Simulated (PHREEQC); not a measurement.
Predominance of Pb at 25 °C: total Pb 0.0001 mol/kgw, in an inert sodium salt; pH is set by adding NaOH or an inert acid, and the ionic strength runs from 0.0015 to 0.32 mol/kgw over the map. No CO2 enters from the air. The second axis is log10 of total P in mol/kgw; Pb is present as Pb, under 0.21 atm of O2. Solids allowed: Litharge, Hxypyromorphite. Others were left out.  Each point names the form that holds most of the Pb.

The numbers come from PHREEQC with the ion-association model, wateq4f.dat.

```
log total P | pH from 1 to 9 in steps of 0.5
  -1.2 | 1  1  1  1  1  2  2  2  2  2  2  2  2  2  2  2  2
  -1.7 | 1  1  1  1  1  1  2  2  2  2  2  2  2  2  2  2  2
  -2.2 | 1  1  1  1  1  1  2  2  2  2  2  2  2  2  2  2  2
  -2.7 | 1  1  1  1  1  1  2  2  2  2  2  2  2  2  2  2  2
  -3.2 | 1  1  1  1  1  1  2  2  2  2  2  2  2  2  2  2  2
  -3.7 | 1  1  1  1  1  1  1  2  2  2  2  2  2  2  2  2  2
  -4.2 | 1  1  1  1  1  1  1  2  2  2  2  2  2  2  2  2  2
  -4.7 | 1  1  1  1  1  1  1  1  1  1  1  1  1  1  3  3  2
  -5.2 | 1  1  1  1  1  1  1  1  1  1  1  1  1  1  3  3  3
  -5.7 | 1  1  1  1  1  1  1  1  1  1  1  1  1  1  3  3  3
  -6.2 | 1  1  1  1  1  1  1  1  1  1  1  1  1  1  3  3  3
  -6.7 | 1  1  1  1  1  1  1  1  1  1  1  1  1  1  3  3  3
  -7.2 | 1  1  1  1  1  1  1  1  1  1  1  1  1  1  3  3  3
```

Key: 1 = Pb+2, 2 = Hxypyromorphite (solid), 3 = PbOH+.

Phases and species missing from the database can't appear, and slow reactions may keep a real system off this map. H3PO4, which wateq4f.dat lacks, is added to it with the constant of phreeqc.dat. The database has no phosphate complexes of Pb.
